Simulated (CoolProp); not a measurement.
A simple Rankine cycle with isopentane: condensing at 304.15 K, boiler at 0.469 MPa, turbine inlet 394.2 K, turbine efficiency 0.85, pump efficiency 0.8, no recuperator. Each further row changes one setting.

The numbers come from the reference Helmholtz-energy equation of state, Lemmon 2006 in CoolProp. It is a short technical equation, of lower accuracy than the large ones.

```json
[
 {"case": "as stated", "thermal efficiency (%)": "9.8", "net work (kJ/kg)": "49.2", "heat in (kJ/kg)": "503", "turbine exit temperature (K)": "365.0", "volume ratio over the turbine": "4.10"},
 {"case": "turbine inlet 414.2 K", "thermal efficiency (%)": "9.6", "net work (kJ/kg)": "52.3", "heat in (kJ/kg)": "547", "turbine exit temperature (K)": "385.3", "volume ratio over the turbine": "4.07"},
 {"case": "condensing temperature 296.15 K", "thermal efficiency (%)": "11.3", "net work (kJ/kg)": "58.7", "heat in (kJ/kg)": "521", "turbine exit temperature (K)": "359.7", "volume ratio over the turbine": "5.36"},
 {"case": "boiler pressure 0.328 MPa", "thermal efficiency (%)": "7.5", "net work (kJ/kg)": "37.9", "heat in (kJ/kg)": "507", "turbine exit temperature (K)": "372.8", "volume ratio over the turbine": "2.85"},
 {"case": "turbine efficiency 0.75", "thermal efficiency (%)": "8.6", "net work (kJ/kg)": "43.3", "heat in (kJ/kg)": "503", "turbine exit temperature (K)": "367.9", "volume ratio over the turbine": "4.13"}
]
```
